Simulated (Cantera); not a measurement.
**Thermodynamics of fluorocarbon and chlorocarbon gases, feed CCl₄ + HCl + H₂ + CH₄**

A closed system holds: 1 mol CCl₄, 0.022 mol HCl, 0.2 mol H₂, 0.11 mol CH₄, held at 3.60 Pa.

Equilibrium computed with Cantera from the NASA thermochemical tables; the gas is ideal and each condensed phase is pure. Candidate condensed phases: C, C₆H₆, C₇H₈, C₈H₁₈; 91 gas species. Kinetics and transport are ignored.

| T (K) | log p Cl | log p HCl | log p H | log p H₂ | n C(graphite) |
|---|---|---|---|---|---|
| 1625 | -4.55 | -5.11 | -8.97 | -9.64 | 1.11 |
| 1675 | -4.55 | -5.11 | -8.54 | -9.21 | 1.11 |
| 1725 | -4.55 | -5.11 | -8.14 | -8.81 | 1.11 |
| 1775 | -4.55 | -5.11 | -7.76 | -8.44 | 1.11 |
| 1825 | -4.55 | -5.12 | -7.40 | -8.08 | 1.11 |
| 1875 | -4.55 | -5.12 | -7.06 | -7.75 | 1.11 |
| 1925 | -4.55 | -5.13 | -6.75 | -7.45 | 1.11 |
| 1975 | -4.55 | -5.15 | -6.45 | -7.18 | 1.11 |
| 2025 | -4.54 | -5.17 | -6.19 | -6.95 | 1.11 |
| 2075 | -4.54 | -5.22 | -5.96 | -6.77 | 1.11 |
| 2125 | -4.54 | -5.29 | -5.77 | -6.65 | 1.11 |
| 2175 | -4.54 | -5.38 | -5.61 | -6.59 | 1.11 |
log p: log10 of the partial pressure in bar; n: condensed amount in mol.

From 1625 K to 2175 K the condensed part is C(graphite). The main C-bearing gas is C₂Cl₂ at 1625 K and C₃ at 2175 K.
